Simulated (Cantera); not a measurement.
Cantera with NASA thermochemical tables; ideal gases at 1 bar, condensed phases pure. Values are per mole of reaction as written; species without (g) are pure solids or liquids, kept so even where they would boil at 1 bar.

KCl(g) + KHF₂ ⇌ 2 F(g) + HCl(g) + 2 K(g)

```json
[
 {"T (K)": "300", "ΔH° (kJ)": "1390.5", "ΔS° (J/K)": "481.9", "ΔG° (kJ)": "1245.9", "log10 K": "-216.92", "condensed phases": "KHF₂(s)"},
 {"T (K)": "898", "ΔH° (kJ)": "1360.0", "ΔS° (J/K)": "425.2", "ΔG° (kJ)": "978.2", "log10 K": "-56.90", "condensed phases": "KHF₂(l)"},
 {"T (K)": "998", "ΔH° (kJ)": "…", "ΔS° (J/K)": "…", "ΔG° (kJ)": "…", "log10 K": "…", "condensed phases": "KHF₂(l)"},
 {"T (K)": "1098", "ΔH° (kJ)": "1354.7", "ΔS° (J/K)": "419.8", "ΔG° (kJ)": "893.7", "log10 K": "-42.51", "condensed phases": "KHF₂(l)"},
 {"T (K)": "1198", "ΔH° (kJ)": "1352.0", "ΔS° (J/K)": "417.5", "ΔG° (kJ)": "851.8", "log10 K": "-37.14", "condensed phases": "KHF₂(l)"},
 {"T (K)": "1298", "ΔH° (kJ)": "1349.4", "ΔS° (J/K)": "415.4", "ΔG° (kJ)": "810.2", "log10 K": "-32.60", "condensed phases": "KHF₂(l)"},
 {"T (K)": "1398", "ΔH° (kJ)": "…", "ΔS° (J/K)": "…", "ΔG° (kJ)": "…", "log10 K": "…", "condensed phases": "KHF₂(l)"}
]
```

### Question
Some entries are withheld; supply them.

### Answer

- 998, ΔH° (kJ): 1357.3
- 998, ΔS° (J/K): 422.4
- 998, ΔG° (kJ): 935.8
- 998, log10 K: -48.98
- 1398, ΔH° (kJ): 1346.8
- 1398, ΔS° (J/K): 413.5
- 1398, ΔG° (kJ): 768.7
- 1398, log10 K: -28.72
